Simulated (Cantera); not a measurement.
A freely propagating, adiabatic, planar premixed flame of CH4 : H2 : O2 : N2 = 1 : 0.061 : 2.23 : 8.39 (molar parts), unburnt at 500 K and 150000 Pa; mixture-averaged transport, grid criteria slope 0.08 and curve 0.16, no radiation.

Model: GRI-Mech 3.0 (53 species, 325 reactions), integrated in Cantera. Burning velocities carry a grid error of a few per cent, more on coarse grids.

Problem. What does this change do: O2 2.23 to 2.8 parts?

Solution. 
```
quantity                     before      after
------------------------  ---------  ---------
laminar burning velocity  78.2 cm/s  85.5 cm/s
thermal thickness          0.268 mm   0.243 mm
peak x(CH2CO)              0.000103    8.07e-5
peak x(H2O2)                2.45e-5    3.33e-5
peak x(CO)                   0.0425     0.0389
```
